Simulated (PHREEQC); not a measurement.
Consider water at 25 °C with 0.026 mol/kgw MgCl2, 1.2e-06 mol/kgw H4SiO4, 0.073 mol/kgw NH4Cl and 9.1e-05 mol/kgw NaHCO3. Closed to the air; pH follows from the charge balance.

Model: ion-association model, phreeqc.dat, run in PHREEQC.

Give the saturation index SI = log(IAP/K) of Chalcedony (SiO2), SiO2(a) (SiO2), Quartz (SiO2), before anything precipitates. Which could form?

Chalcedony -2.35; SiO2(a) -3.19; Quartz -1.92. All of them are undersaturated. (pH 6.20.)
